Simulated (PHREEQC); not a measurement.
Part of a PHREEQC output (ion-association model, phreeqc.dat) (species under 1e-09 mol/kgw left out):

```
Initial solution 1.

-----------------------------Solution composition------------------------------

	Elements           Molality       Moles

	C(4)              1.900e-02   1.900e-02
	Na                3.800e-02   3.800e-02
	P                 2.400e-01   2.400e-01

----------------------------Description of solution----------------------------

                                       pH  =   1.720      Charge balance
                                       pe  =   4.000
    Specific Conductance (µS/cm,  50°C)  = 16383
                        Density (g/cm³)  =   1.00169
                               Volume (L)  =   1.02346
                        Activity of water  =   0.995
                 Ionic strength (mol/kgw)  =   6.070e-02
                       Mass of water (kg)  =   1.000e+00
                 Total alkalinity (eq/kg)  =  -2.020e-01
                       Total CO2 (mol/kg)  =   1.900e-02
                       Temperature (°C)  =  50.00
                  Electrical balance (eq)  =  -2.445e-14
 Percent error, 100*(Cat-|An|)/(Cat+|An|)  =  -0.00
                               Iterations  =  12
                                  Total H  = 1.116944e+02
                                  Total O  = 5.650422e+01

----------------------------Distribution of species----------------------------

                                               Log       Log       Log    mole V
   Species          Molality    Activity  Molality  Activity     Gamma  cm³/mol

   H+              2.270e-02   1.907e-02    -1.644    -1.720    -0.076      0.00
   H2O             5.551e+01   9.946e-01     1.744    -0.002     0.000     18.23
C(4)          1.900e-02
   CO2             1.897e-02   1.924e-02    -1.722    -1.716     0.006     35.66
   (CO2)2          1.370e-05   1.390e-05    -4.863    -4.857     0.006     71.32
   HCO3-           6.412e-07   5.196e-07    -6.193    -6.284    -0.091     26.07
   NaHCO3          7.744e-09   7.853e-09    -8.111    -8.105     0.006      1.80
Na            3.800e-02
   Na+             3.800e-02   3.062e-02    -1.420    -1.514    -0.094     -0.24
   NaHPO4-         1.343e-08   1.088e-08    -7.872    -7.963    -0.091     38.77
   NaHCO3          7.744e-09   7.853e-09    -8.111    -8.105     0.006      1.80
P             2.400e-01
   H3PO4           1.793e-01   1.818e-01    -0.746    -0.740     0.006     48.41
   H2PO4-          6.070e-02   4.919e-02    -1.217    -1.308    -0.091     32.87
   HPO4-2          4.310e-07   1.823e-07    -6.366    -6.739    -0.374      6.46
   NaHPO4-         1.343e-08   1.088e-08    -7.872    -7.963    -0.091     38.77

------------------------------Saturation indices-------------------------------

  Phase               SI** log IAP   log K(323 K,   1 atm)

  CO2(g)           -0.00     -1.72   -1.71  CO2
  H2(g)           -11.55    -14.69   -3.14  H2
  H2O(g)           -0.92     -0.00    0.92  H2O
  O2(g)           -52.53    -55.56   -3.03  O2

**For a gas, SI = log10(fugacity). Fugacity = pressure * phi / 1 atm.
  For ideal gases, phi = 1.
```

**Question.** What share of the P does its main species hold, and what mean charge does dissolved P carry?

**Answer.** H3PO4 holds 75 % of the P; over all its species the charge per P is -0.25.

Precipitation was switched off in this run. At this temperature some constants are extrapolated from 25 °C, and those without enthalpy data are left unchanged. Rows of some solids may be left out of the saturation table. The pe isn't typed and stays at its default of 4, so the indices of metals, sulfur and redox gases mean little. Solids whose constants lack an enthalpy keep their 25 °C log K in the table.
